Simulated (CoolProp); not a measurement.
A simple Rankine cycle with acetone: condensing at 328.15 K, boiler at 1.15 MPa, turbine inlet 425.5 K, turbine efficiency 0.85, pump efficiency 0.6, no recuperator. Each further row changes one setting.

Values from CoolProp's reference Helmholtz-energy equation of state, Lemmon 2006. It is a short technical equation, of lower accuracy than the large ones.

```csv
case,thermal efficiency (%),net work (kJ/kg),heat in (kJ/kg),turbine exit temperature (K),volume ratio over the turbine
as stated,15.8,95.4,605,332.5,11.3
turbine inlet 445.5 K,16.1,104,649,355.5,11.0
condensing temperature 320.15 K,17.0,106,623,323.7,14.7
boiler pressure 0.805 MPa,14.1,88.1,625,350.4,7.66
turbine efficiency 0.75,13.9,83.9,605,339.9,11.6
```
